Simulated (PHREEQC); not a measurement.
# Hard or scaling water: speciation

Consider water at 25 °C with 15 mmol/kgw CaCl2, 170 mmol/kgw Na2SO4 and 0.0012 mmol/kgw H4SiO4. Closed to the air; pH follows from the charge balance.

Equilibrium calculation in PHREEQC: ion-association model, phreeqc.dat.

Question: Give the saturation index SI = log(IAP/K) of Gypsum (CaSO4:2H2O), Halite (NaCl), Chalcedony (SiO2), SiO2(a) (SiO2), Quartz (SiO2), before anything precipitates. Which could form?

Answer: Gypsum +0.27; Halite -3.94; Chalcedony -2.32; SiO2(a) -3.16; Quartz -1.89. Supersaturated: Gypsum. (pH 7.24.)

A positive SI says that a solid can form, not how fast.
